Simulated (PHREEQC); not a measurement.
PHREEQC input (Pitzer model, pitzer.dat):

```
SOLUTION 1
  temp 20
  units mol/kgw
  pH 7 charge
END
SELECTED_OUTPUT 1
  -reset false
  -pH true
  -pe true
  -ionic_strength true
  -water true
  -totals K S Si
  -molalities H+ K+ SO4-2 H4SiO4 OH- HSO4- H3SiO4- H2SiO4-2
  -equilibrium_phases SiO2(a) Arcanite Misenite
PRINT
  -reset false
USE solution 1
REACTION 1
  K2SO4 1
  0 0.05 0.1 0.15 0.2 0.25 0.3 0.35 0.4 0.45 0.5 0.55 0.6 moles
EQUILIBRIUM_PHASES 1
  SiO2(a) 0 30
  Arcanite 0 0
  Misenite 0 0
END
```

Selected output (columns that matter, 13 of 13 rows; K2SO4 added (mol) added in front):

```
K2SO4 added (mol)	pH	mu	K	S	Si	m_H+	m_K+	m_SO4-2	m_H4SiO4	m_OH-	Arcanite
0	6.3017	4.9969e-07	0	0	0.0019683	4.9969e-07	0	0	0.0019678	1.3722e-08	0
0.05	6.479	0.15001	0.10001	0.050004	0.0019653	4.9283e-07	0.10001	0.050003	0.0019643	2.7136e-08	0
0.1	6.5257	0.30002	0.20001	0.10001	0.0019628	5.0215e-07	0.20001	0.10001	0.0019615	3.1791e-08	0
0.15	6.5525	0.45003	0.30002	0.15001	0.0019606	5.1357e-07	0.30002	0.15001	0.0019592	3.4657e-08	0
0.2	6.5708	0.60004	0.40003	0.20001	0.0019586	5.238e-07	0.40003	0.20001	0.001957	3.6644e-08	0
0.25	6.5845	0.75005	0.50004	0.25002	0.0019568	5.3207e-07	0.50004	0.25002	0.0019551	3.8101e-08	0
0.3	6.5955	0.90006	0.60004	0.30002	0.0019551	5.3814e-07	0.60004	0.30002	0.0019533	3.9204e-08	0
0.35	6.6046	1.0501	0.70005	0.35002	0.0019535	5.4196e-07	0.70005	0.35002	0.0019516	4.0059e-08	0
0.4	6.6124	1.2001	0.80006	0.40003	0.001952	5.4355e-07	0.80006	0.40003	0.0019501	4.073e-08	0
0.45	6.6193	1.3501	0.90006	0.45003	0.0019506	5.4296e-07	0.90006	0.45003	0.0019486	4.1263e-08	0
0.5	6.6254	1.5001	1.0001	0.50004	0.0019492	5.4025e-07	1.0001	0.50003	0.0019471	4.1691e-08	0
0.55	6.6311	1.6501	1.1001	0.55004	0.0019479	5.3551e-07	1.1001	0.55004	0.0019457	4.2037e-08	0
0.6	6.6352	1.7627	1.1752	0.58758	0.0019469	5.3068e-07	1.1752	0.58757	0.0019447	4.2256e-08	0.012465
```

Complexes and solids missing from the database can't appear. In brines, pH and single-ion activities rest on the MacInnes convention.
